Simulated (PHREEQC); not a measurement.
Predominance of Fe at 25 °C: total Fe 3e-06 mol/kgw, Cl 0.087, in an inert sodium salt; pH is set by adding NaOH or an inert acid, and the ionic strength runs from 0.27 to 0.42 mol/kgw over the map. No CO2 enters from the air. The second axis is pe, inside the stability field of water, with full redox equilibrium. The run lets Goethite, Magnetite precipitate or redissolve, and no other solid.  Each point names the form that holds most of the Fe.

The numbers come from PHREEQC with the ion-association model, wateq4f.dat.

Question: Which form predominates at each of these points? (1) pH 5, pe 13 (Eh 0.77 V); (2) pH 13, pe -11 (Eh -0.65 V); (3) pH 1, pe 7 (Eh 0.41 V); (4) pH 11, pe -9 (Eh -0.53 V); (5) pH 6, pe 13 (Eh 0.77 V); (6) pH 2, pe 8 (Eh 0.47 V).

Answer: (1) Goethite (solid); (2) Magnetite (solid); (3) Fe+2; (4) Magnetite (solid); (5) Goethite (solid); (6) Fe+2.

Phases and species missing from the database can't appear, and slow reactions may keep a real system off this map.  Solid Fe(OH)2 and iron metal are not in the database. Bromine and chlorine redox is not in the database.
